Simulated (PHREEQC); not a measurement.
Part of a PHREEQC output (Pitzer model, pitzer.dat) (species under 1e-09 mol/kgw left out):

```
Initial solution 1.

-----------------------------Solution composition------------------------------

	Elements           Molality       Moles

	C(4)              2.114e+00   2.114e+00
	K                 4.180e+00   4.180e+00
	Na                2.400e-02   2.400e-02
	Si                1.100e-04   1.100e-04

----------------------------Description of solution----------------------------

                                       pH  =  11.749      Charge balance
                                       pe  =   4.000
    Specific Conductance (µS/cm,  25°C)  = 128764
                        Density (g/cm³)  =   1.20165
                               Volume (L)  =   1.07430
                        Activity of water  =   0.899
                 Ionic strength (mol/kgw)  =   6.291e+00
                       Mass of water (kg)  =   1.000e+00
                 Total alkalinity (eq/kg)  =   4.204e+00
                       Total CO2 (mol/kg)  =   2.114e+00
                       Temperature (°C)  =  25.00
                  Electrical balance (eq)  =  -8.749e-13
 Percent error, 100*(Cat-|An|)/(Cat+|An|)  =  -0.00
                               Iterations  =  21
                         Gamma iterations  =   5
                      Osmotic coefficient  =   0.93811
                         Density of water  =   0.99704
                                  Total H  = 1.110418e+02
                                  Total O  = 6.185111e+01

----------------------------Distribution of species----------------------------

                                                    MacInnes  MacInnes
                                MacInnes       Log       Log       Log    mole V
   Species          Molality    Activity  Molality  Activity     Gamma  cm³/mol

   OH-             2.451e-03   5.098e-03    -2.611    -2.293     0.318      5.09
   H2O             5.551e+01   8.987e-01     1.744    -0.046     0.000     18.07
C(4)          2.114e+00
   CO3-2           2.087e+00   3.194e-01     0.320    -0.496    -0.815      9.14
   HCO3-           2.661e-02   1.245e-02    -1.575    -1.905    -0.330     37.48
   CO2             3.527e-08   5.424e-08    -7.453    -7.266     0.187     34.43
K             4.180e+00
   K+              4.180e+00   1.877e+00     0.621     0.274    -0.348     12.25
Na            2.400e-02
   Na+             2.400e-02   6.488e-03    -1.620    -2.188    -0.568      1.32
Si            1.100e-04
   H3SiO4-         6.060e-05   2.311e-05    -4.218    -4.636    -0.419     30.31
   H2SiO4-2        4.919e-05   8.812e-07    -4.308    -6.055    -1.747     (0)
   H4SiO4          2.174e-07   2.797e-07    -6.663    -6.553     0.109     52.08

------------------------------Saturation indices-------------------------------

  Phase               SI** log IAP   log K(298 K,   1 atm)

  Chalcedony       -2.91     -6.46   -3.55  SiO2
  CO2(g)           -5.80     -7.27   -1.47  CO2
  H2O(g)           -1.55     -0.05    1.50  H2O
  Kalicinite       -2.03    -11.97   -9.94  KHCO3
  Nahcolite        -3.69    -14.43  -10.74  NaHCO3
  Natron           -4.51     -5.34   -0.82  Na2CO3:10H2O
  Quartz           -2.48     -6.46   -3.98  SiO2
  SiO2(a)          -3.80     -6.46   -2.66  SiO2
  Trona            -8.01    -19.40  -11.38  Na3H(CO3)2:2H2O

**For a gas, SI = log10(fugacity). Fugacity = pressure * phi / 1 atm.
  For ideal gases, phi = 1.
```

Problem. What share of the Si does its main species hold, and what mean charge does dissolved Si carry?

Solution. H3SiO4- holds 55 % of the Si; over all its species the charge per Si is -1.45.

This is a speciation only: nothing precipitates in the calculation. In brines, pH and single-ion activities rest on the MacInnes convention. Rows of some solids may be left out of the saturation table. The pe isn't typed and stays at its default of 4, so the indices of metals, sulfur and redox gases mean little.
